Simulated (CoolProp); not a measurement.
A single-stage vapour-compression cycle with the fluid: evaporating at 312.15 K (dew point), condensing at 379.15 K (bubble point), superheat 2 K, subcooling 2 K, compressor efficiency 0.8, no pressure losses. The same conditions are run with several fluids, on thermodynamics alone (safety and materials aside).

The numbers come from the reference Helmholtz-energy equation of state of each fluid (isobutane: Bücker 2006; R1224YDZ: Akasaka 2023; chloromethane (R40): Thol 2014; R124: de Vries 1995; R1234ze(Z): Akasaka 2019; dimethyl carbonate: Zhou 2011) in CoolProp.

```json
[
 {"fluid": "isobutane", "cooling COP": "1.97", "pressure ratio": "4.29", "discharge temperature (K)": "379.1", "refrigerating effect (kJ/kg)": "132", "volumetric capacity (kJ/m³)": "1740"},
 {"fluid": "R1224YDZ", "cooling COP": "2.28", "pressure ratio": "5.57", "discharge temperature (K)": "379.1", "refrigerating effect (kJ/kg)": "76.3", "volumetric capacity (kJ/m³)": "1120"},
 {"fluid": "chloromethane (R40)", "cooling COP": "2.64", "pressure ratio": "4.25", "discharge temperature (K)": "435.6", "refrigerating effect (kJ/kg)": "239", "volumetric capacity (kJ/m³)": "4540"},
 {"fluid": "R124", "cooling COP": "1.84", "pressure ratio": "4.63", "discharge temperature (K)": "383.8", "refrigerating effect (kJ/kg)": "54.2", "volumetric capacity (kJ/m³)": "1900"},
 {"fluid": "R1234ze(Z)", "cooling COP": "2.43", "pressure ratio": "5.45", "discharge temperature (K)": "384.9", "refrigerating effect (kJ/kg)": "105", "volumetric capacity (kJ/m³)": "1430"},
 {"fluid": "dimethyl carbonate", "cooling COP": "3.03", "pressure ratio": "11.4", "discharge temperature (K)": "389.1", "refrigerating effect (kJ/kg)": "288", "volumetric capacity (kJ/m³)": "143"}
]
```

The compression ends wet for: isobutane; R1224YDZ.
